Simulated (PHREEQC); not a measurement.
Solution (20 °C): 0.19 mol/kgw SrCl2, 6.9e-05 mol/kgw Mg(NO3)2 and 0.0086 mol/kgw MgSO4. Closed to the air; pH follows from the charge balance.

Model: ion-association model, phreeqc.dat, run in PHREEQC.

No solid was allowed to form.

Problem. Estimate the activity of water, specific conductance.

Solution. activity of water 0.990; specific conductance 28100 µS/cm.

Problem. In which forms is Mg present?

Solution. Mg+2 97 %, MgSO4 3.3 % of the Mg.

Saturation is exceeded, for instance for Celestite; the values hold only as long as no solid forms.
